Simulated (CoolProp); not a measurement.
A simple Rankine cycle with CF3OCH3 (HFE-143m): condensing at 313.15 K, boiler at 2.81 MPa, turbine inlet 369.7 K, turbine efficiency 0.9, pump efficiency 0.8, no recuperator. Each further row changes one setting.

Model: reference Helmholtz-energy equation of state, Akasaka 2012, in CoolProp.

```tsv
case	thermal efficiency (%)	net work (kJ/kg)	heat in (kJ/kg)	turbine exit temperature (K)	volume ratio over the turbine
as stated	9.9	18.5	187	(withheld)	(withheld)
turbine inlet 389.7 K	(withheld)	22.6	220	342.6	3.55
condensing temperature 305.15 K	11.3	(withheld)	199	309.5	4.89
boiler pressure 1.97 MPa	7.6	15.9	209	338.5	2.38
turbine efficiency 0.8	8.6	16.1	187	319.0	(withheld)
```

Q: Complete the blanks.

A: 
- as stated, turbine exit temperature (K): 317.0
- as stated, volume ratio over the turbine: 3.91
- turbine inlet 389.7 K, thermal efficiency (%): 10.2
- condensing temperature 305.15 K, net work (kJ/kg): 22.4
- turbine efficiency 0.8, volume ratio over the turbine: 3.96
